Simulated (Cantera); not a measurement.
Reactions in the system H-N-O-Zr

Source: NASA polynomial tables (part measured, part estimated), evaluated in Cantera. Values are per mole of reaction as written; species without (g) are pure solids or liquids, kept so even where they would boil at 1 bar.

ZrO2(g) + NH3(g) = Zr + 3 H(g) + NO2(g)

```csv
T (K),ΔH° (kJ),ΔS° (J/K),ΔG° (kJ),log10 K,condensed phases
300,1020.4,156.9,973.3,-169.47,Zr(α)
2023,1077.9,225.8,621.2,-16.04,Zr(β)
2123,1080.5,227.0,598.6,-14.73,Zr(β)
2223,1104.5,238.3,574.8,-13.51,Zr(l)
2323,1107.6,239.6,550.9,-12.39,Zr(l)
2423,1110.7,240.9,526.9,-11.36,Zr(l)
```
